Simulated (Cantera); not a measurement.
# Fe2O3 + SO3 + N2 (roasting and sulfation)

Feed: 1 mol Fe2O3, 0.52 mol SO3, 10 mol N2.

These are equilibrium values from Cantera (NASA tables, ideal gas, pure condensed phases), not measurements of a reactor. Candidate condensed phases: Fe, FeO, FeS, FeSO4, FeS2, Fe2O3, Fe2(SO4)3, Fe3O4, S; 19 gas species. The numbers say what is thermodynamically allowed, not how fast it happens.

### Question
Map the stable condensed phases over T = 1075, 1125, 1175, 1225, 1275, 1325, 1375, 1425, 1475, 1525, 1575, 1625, 1675 K and P in Pa = 1000, 3500, 13000, 45000, 160000, 560000, 2000000.

### Answer
```
T in K \ P in Pa
            1000    3500   13000   45000  160000  560000 2000000
   1675        A       A       A       A       A       A       B
   1625        A       A       A       A       A       B       B
   1575        A       A       A       A       B       B       B
   1525        A       A       A       B       B       B       B
   1475        A       A       B       B       B       B       B
   1425        A       B       B       B       B       B       B
   1375        B       B       B       B       B       B       B
   1325        B       B       B       B       B       B       B
   1275        B       B       B       B       B       B       B
   1225        B       B       B       B       B       B       B
   1175        B       B       B       B       B       B       B
   1125        B       B       B       B       B       B       B
   1075        B       B       B       B       B       B       B
```
A: Fe3O4; B: Fe2O3.
